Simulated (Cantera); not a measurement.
Standard-state values (1 bar) from the NASA 1993 polynomials, evaluated with Cantera. Values are per mole of reaction as written; species without (g) are pure solids or liquids, kept so even where they would boil at 1 bar.

Task: Between 1048 and 1348 K, where is each reaction favourable under standard conditions?
- 2 CuO ⇌ Cu2O + O(g)
- 2 Cu + NO2(g) ⇌ Cu2O + NO(g)

Result: 
- 2 CuO ⇌ Cu2O + O(g): ΔG° is 217 kJ at 1048 K and 169 kJ at 1348 K; it stays positive (K < 1). ΔH° is 383 kJ and ΔS° 159 J/K at 1348 K.
- 2 Cu + NO2(g) ⇌ Cu2O + NO(g): ΔG° is -113 kJ at 1048 K and -115 kJ at 1348 K; it stays negative (K > 1). ΔH° is -108 kJ and ΔS° 5 J/K at 1348 K.
